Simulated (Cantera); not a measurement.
An isothermal, constant-pressure homogeneous reactor starts with C₂H₄ : O₂ : N₂ = 0.0042 : 0.0056 : 1 (molar parts), equivalence ratio 2.2, at 1148 K and 2100 Torr. Integrator tolerance rtol = 1e-08.

Cantera simulation using GRI-Mech 3.0 (53 species, 325 reactions); the numbers are that mechanism's predictions, not measurements. GRI-Mech 3.0 was tuned for natural gas; its chemistry of ethylene as a main component is partial and can be far from experiment.

Question: What does this change do: 0.033 parts CH4 added?

Answer: 
```json
[
 {"quantity": "x(C₂H₄) at 8.00 s", "before": "0.000107 (gas-phase equilibrium <1e-12)", "after": "0.00177 (gas-phase equilibrium 0.000552)"},
 {"quantity": "x(O₂) at 8.00 s", "before": "5.45e-6 (gas-phase equilibrium <1e-12)", "after": "4.16e-5 (gas-phase equilibrium <1e-12)"},
 {"quantity": "x(NO) at 8.00 s", "before": "2.22e-10 (gas-phase equilibrium <1e-12)", "after": "9.15e-12 (gas-phase equilibrium <1e-12)"},
 {"quantity": "x(CH₂CO) at 8.00 s", "before": "6.56e-7 (gas-phase equilibrium <1e-12)", "after": "2.40e-5 (gas-phase equilibrium 4.53e-9)"},
 {"quantity": "x(HO₂) at 8.00 s", "before": "2.10e-10 (gas-phase equilibrium <1e-12)", "after": "9.28e-10 (gas-phase equilibrium <1e-12)"}
]
```
GRI-Mech 3.0 stops at C3 and has no aromatics, soot or wall deposition, so with more carbon than oxygen in the feed, carbon stays in small species such as C2H2 where larger ones or solid carbon would form.
